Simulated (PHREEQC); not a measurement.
A made-up water analysis in mmol/kgw, 80 °C, pH 7.73, pe 0:

```json
[
 {"constituent": "Na", "mmol/kgw": "0.395"},
 {"constituent": "K", "mmol/kgw": "0.56"},
 {"constituent": "Ca", "mmol/kgw": "0.2"},
 {"constituent": "Mg", "mmol/kgw": "0.0016"},
 {"constituent": "Cl", "mmol/kgw": "0.218"},
 {"constituent": "S(6)", "mmol/kgw": "0.103"},
 {"constituent": "Alkalinity (meq/kgw)", "mmol/kgw": "0.961"},
 {"constituent": "Ba", "mmol/kgw": "0.019"},
 {"constituent": "Si", "mmol/kgw": "0.00753"},
 {"constituent": "Sr", "mmol/kgw": "0.000514"},
 {"constituent": "N(-3)", "mmol/kgw": "0.00676"},
 {"constituent": "Br", "mmol/kgw": "0.00331"}
]
```

Valence states are taken as typed.

Equilibrium calculation in PHREEQC: ion-association model, phreeqc.dat.

No solid was allowed to form.

Predict the specific conductance, charge-balance error.

specific conductance 392 µS/cm; charge-balance error 0.6 %.

In which forms is Sr present?

Sr+2 90 %, SrHCO3+ 6.8 %, SrSO4 2.0 %, SrCO3 0.8 % of the Sr.

Saturation is exceeded, for instance for Barite; the values hold only as long as no solid forms. At this temperature some constants are extrapolated from 25 °C, and those without enthalpy data are left unchanged.
